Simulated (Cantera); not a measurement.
## Thermodynamics of silicon carbide growth, feed CH3SiCl3 + HCl + H2

Feed: 1 mol CH3SiCl3, 0.099 mol HCl, 670 mol H2.

Equilibrium computed with Cantera from the NASA thermochemical tables; the gas is ideal and each condensed phase is pure. Candidate condensed phases: C, C6H6, C7H8, C8H18, Si, SiC; 109 gas species. The feed counts by its element totals alone. The tables' values for SiCl3 are old estimates. Kinetics and transport are ignored.

### Question
Map the stable condensed phases over T = 1377, 1427, 1477, 1527, 1577, 1627, 1677, 1727, 1777, 1827, 1877, 1927, 1977 °C and P in Pa = 100, 240, 560, 1300, 3200, 7500, 18000, 42000, 100000.

### Answer
```
T in °C \ P in Pa
            100    240    560   1300   3200   7500  18000  42000 100000
   1977       A      A      A      A      A      A      B      B      B
   1927       A      A      A      A      A      B      B      B      B
   1877       A      A      A      A      B      B      B      B      B
   1827       A      A      A      B      B      B      B      B      B
   1777       A      A      B      B      B      B      B      B      B
   1727       A      B      B      B      B      B      B      B      B
   1677       C      B      B      B      B      B      B      B      B
   1627       B      B      B      B      B      B      B      B      B
   1577       B      B      B      B      B      B      B      B      B
   1527       B      B      B      B      B      B      B      B      B
   1477       B      B      B      B      B      B      B      B      B
   1427       B      B      B      B      B      B      B      B      B
   1377       B      B      B      B      B      B      B      B      B
```
A: gas only; B: SiC; C: C + SiC.
